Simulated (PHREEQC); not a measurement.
A solution holds 7.9 mmol/kgw HF, 3.3 mmol/kgw NH4HF2 and 160 mmol/kgw H3PO4, at 25 °C. It is in equilibrium with CO2 at log p = -1 (atm). Otherwise closed; pH follows from the charge balance.

Model: ion-association model, phreeqc.dat, run in PHREEQC.

Precipitation was switched off in this run.

**Question.** What pH, specific conductance, ionic strength does the model give?

**Answer.** pH 1.55; specific conductance 11400 µS/cm; ionic strength 0.0360 mol/kgw.

**Question.** In which forms is P present?

**Answer.** H3PO4 78 %, H2PO4- 22 % of the P.
